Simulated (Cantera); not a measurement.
**Reactions in the system Cl-H-Li**

Cantera with NASA thermochemical tables; ideal gases at 1 bar, condensed phases pure. Values are per mole of reaction as written; species without (g) are pure solids or liquids, kept so even where they would boil at 1 bar.

HCl(g) + Li ⇌ LiCl + H(g)

```tsv
T (K)	ΔH° (kJ)	ΔS° (J/K)	ΔG° (kJ)	log10 K	condensed phases
300	-97.9	-41.9	-85.3	14.86	Li(s), LiCl(s)
1175	-63.9	-1.0	-62.7	2.79	Li(l), LiCl(l)
1250	-62.3	0.3	-62.6	2.62	Li(l), LiCl(l)
1325	-60.8	1.4	-62.7	2.47	Li(l), LiCl(l)
1400	-59.4	2.5	-62.9	2.34	Li(l), LiCl(l)
1475	-58.1	3.4	-63.1	2.23	Li(l), LiCl(l)
1550	-56.9	4.2	-63.4	2.13	Li(l), LiCl(l)
1625	-55.7	4.9	-63.7	2.05	Li(l), LiCl(l)
1700	-54.7	5.5	-64.1	1.97	Li(l), LiCl(l)
1775	-53.7	6.1	-64.5	1.90	Li(l), LiCl(l)
1850	-52.8	6.6	-65.0	1.84	Li(l), LiCl(l)
1925	-52.1	7.0	-65.5	1.78	Li(l), LiCl(l)
```
